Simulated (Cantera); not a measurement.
Cantera with NASA thermochemical tables; ideal gases at 1 bar, condensed phases pure. Values are per mole of reaction as written; species without (g) are pure solids or liquids, kept so even where they would boil at 1 bar. TiO: taken at fixed stoichiometry.

2 Ti₂O₃ + 3 TiCl₄(g) ⇌ 6 TiOCl₂(g) + Ti, with ΔH° = 2057.8 kJ and ΔS° = 736.8 J/K at 300 K.

Question: How far is the shortcut ΔG° ≈ ΔH°(300 K) − T·ΔS°(300 K) from the full temperature-dependent value at 675, 725, 775, 825, 875, 925, 975, 1025, 1075 K?

Answer: 
```json
[
 {"T (K)": "675", "shortcut (kJ)": "1560.4", "full (kJ)": "1570.6", "difference (kJ)": "-10.2", "difference in log10 K": "0.79"},
 {"T (K)": "725", "shortcut (kJ)": "1523.6", "full (kJ)": "1536.7", "difference (kJ)": "-13.1", "difference in log10 K": "0.94"},
 {"T (K)": "775", "shortcut (kJ)": "1486.7", "full (kJ)": "1503.1", "difference (kJ)": "-16.3", "difference in log10 K": "1.10"},
 {"T (K)": "825", "shortcut (kJ)": "1449.9", "full (kJ)": "1469.8", "difference (kJ)": "-19.9", "difference in log10 K": "1.26"},
 {"T (K)": "875", "shortcut (kJ)": "1413.0", "full (kJ)": "1436.7", "difference (kJ)": "-23.7", "difference in log10 K": "1.41"},
 {"T (K)": "925", "shortcut (kJ)": "1376.2", "full (kJ)": "1403.9", "difference (kJ)": "-27.7", "difference in log10 K": "1.57"},
 {"T (K)": "975", "shortcut (kJ)": "1339.3", "full (kJ)": "1371.4", "difference (kJ)": "-32.0", "difference in log10 K": "1.72"},
 {"T (K)": "1025", "shortcut (kJ)": "1302.5", "full (kJ)": "1339.0", "difference (kJ)": "-36.5", "difference in log10 K": "1.86"},
 {"T (K)": "1075", "shortcut (kJ)": "1265.7", "full (kJ)": "1306.9", "difference (kJ)": "-41.3", "difference in log10 K": "2.01"}
]
```
The shortcut ignores the heat-capacity change of the reaction.
